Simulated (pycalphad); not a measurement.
Source of the numbers: pycalphad with the COST 507 light-alloy database (1999); pressure 1 atm. The data set is of 1999 and partly superseded. Kinetics are ignored, which matters at the lower temperatures.

Question: Which phases does B-59 at.% Hf hold at 3050 K, with what compositions and amounts?

Answer: B2M with 33.3 at.% Hf and liquid with 61.3 at.% Hf. The lever rule gives (59 − 33.3)/(61.3 − 33.3) = 0.92 of liquid and 0.08 of B2M.

Question: Which phases does B-44 at.% Hf hold at 1180 K, with what compositions and amounts?

Answer: B2M with 33.3 at.% Hf and BM with 50.0 at.% Hf. The lever rule gives (44 − 33.3)/(50.0 − 33.3) = 0.64 of BM and 0.36 of B2M.

Question: Which phases does B-31 at.% Hf hold at 953 K, with what compositions and amounts?

Answer: β-boron with none at.% Hf and B2M with 33.3 at.% Hf. The lever rule gives (31 − 0.0)/(33.3 − 0.0) = 0.93 of B2M and 0.07 of β-boron.

Question: Which phases does B-14 at.% Hf hold at 2540 K, with what compositions and amounts?

Answer: liquid with 2.4 at.% Hf and B2M with 33.3 at.% Hf. The lever rule gives (14 − 2.4)/(33.3 − 2.4) = 0.38 of B2M and 0.62 of liquid.

Database names, with the compositions (at.%) that they take in these runs: B2M: B 67 Hf 33; BM: B 50 Hf 50. An entry "none" or "no" means that the model of the phase leaves that element out.
